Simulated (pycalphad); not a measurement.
CALPHAD calculation (pycalphad, COST 507 light-alloy database (1999)), 1 atm. The data set is of 1999 and partly superseded. Phase fractions are per mole of atoms.

Q: Give the equilibrium state of Si-74.8Zr (at.%) at 1280 K.

A: SIZR3, fraction 0.976, with 75.0 Zr at.%; SIZR2, fraction 0.024, with 66.7 Zr at.%.

Q: Give the equilibrium state of Si-74.8Zr (at.%) at 2280 K.

A: 
```
T = 2280.00 K, P = 101325 Pa, N = 1 mol of atoms
G = -203139 J/mol, H = 42871 J/mol, S = 107.90 J/(mol K)  (SER reference)
chemical potentials (J/mol): Si -247095, Zr -188330
phase             fraction      x(Si)      x(Zr)
LIQUID              0.8094     0.2230     0.7770
SI3ZR5              0.1906     0.3750     0.6250
```

Database names, with the compositions (at.%) that they take in these runs: SI3ZR5: Zr 62 Si 38; SIZR2: Zr 67 Si 33; SIZR3: Zr 75 Si 25.
